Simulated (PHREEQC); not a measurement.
Solution (25 °C): 0.21 mol/kgw CdSO4, 0.28 mol/kgw H3BO3 and 0.18 mol/kgw NiCl2. Closed to the air; pH follows from the charge balance.

Model: ion-association model, wateq4f.dat, run in PHREEQC.

### Question
Give the saturation index SI = log(IAP/K) of Cd(OH)2 (Cd(OH)2), CdOHCl (CdOHCl), Ni(OH)2 (Ni(OH)2), Morenosite (NiSO4:7H2O), before anything precipitates. Which could form?

### Answer
Cd(OH)2 -5.79; CdOHCl -1.62; Ni(OH)2 -2.37; Morenosite -1.07. All of them are undersaturated. (pH 5.00.)
